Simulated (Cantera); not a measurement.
# Dilute partial oxidation

A perfectly stirred reactor is fed with 0.229 % C₂H₆, 0.348 % O₂, 99.4 % N₂, at 2.20 bar; it is held at 1523 K, and followed from long to short residence time.

Cantera simulation using GRI-Mech 3.0 (53 species, 325 reactions); the numbers are that mechanism's predictions, not measurements.

```
τ (s)    x C₂H₆      x O₂    x C₂H₂    x CH₂    x H₂O₂    x HO₂     x CH₄
------  -------  --------  --------  -------  --------  -------  --------
1.2     3.25e-6   8.48e-5  0.000542  1.42e-8  1.44e-11  9.15e-9  0.000466
0.66    4.78e-6  0.000115  0.000554  2.20e-8  2.23e-11  1.42e-8  0.000443
0.36    6.86e-6  0.000152  0.000568  3.44e-8  3.44e-11  2.20e-8  0.000410
0.20    9.51e-6  0.000195  0.000580  5.30e-8  5.18e-11  3.30e-8  0.000373
0.11    1.30e-5  0.000247  0.000592  8.27e-8  7.74e-11  4.93e-8  0.000334
0.060   1.74e-5  0.000309  0.000602  1.30e-7  1.15e-10  7.26e-8  0.000296
0.033   2.29e-5  0.000383  0.000608  2.03e-7  1.66e-10  1.04e-7  0.000265
0.018   3.04e-5  0.000477  0.000610  3.14e-7  2.37e-10  1.48e-7  0.000243
0.010   4.05e-5  0.000594  0.000608  4.65e-7  3.34e-10  2.06e-7  0.000230
0.0056  5.52e-5  0.000750  0.000605  6.56e-7  4.69e-10  2.85e-7  0.000228
0.0031  7.86e-5  0.000970  0.000600  8.79e-7  6.67e-10  3.99e-7  0.000234
```
x: mole fraction; the columns are a selection and need not sum to one.
